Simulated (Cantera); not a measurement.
A closed system holds: 1 mol FeS2, 3 mol SO3, 0.35 mol H2O.

These are equilibrium values from Cantera (NASA tables, ideal gas, pure condensed phases), not measurements of a reactor. Candidate condensed phases: Fe, FeO, Fe(OH)2, Fe(OH)3, FeS, FeSO4, FeS2, Fe2O3, Fe2(SO4)3, Fe3O4, H2O, H2SO4, S; 22 gas species. Metal and sulfide melt together well below either melting point, which pure phases cannot show. Mutual solubility and eutectic melting of coexisting phases are not modelled. The tables' stoichiometric FeO is somewhat more stable than real wüstite, so its field is too wide. FeO, FeS: taken at fixed stoichiometry. Kinetics and transport are ignored.

Task: What condenses at these points (T in K, P in Pa): (1525, 29000); (1225, 68000); (1325, 860000); (1375, 2000000); (1225, 1000); (1625, 2000000)?

Result: 
```
T (K)  P in Pa  condensed phases  Fe condensed (%)
-----  -------  ----------------  ----------------
1525     29000               FeO             100.0
1225     68000       FeS + Fe3O4             100.0
1325    860000       FeS + Fe3O4             100.0
1375   2000000       FeS + Fe3O4             100.0
1225      1000             Fe3O4             100.0
1625   2000000         FeO + FeS             100.0
```
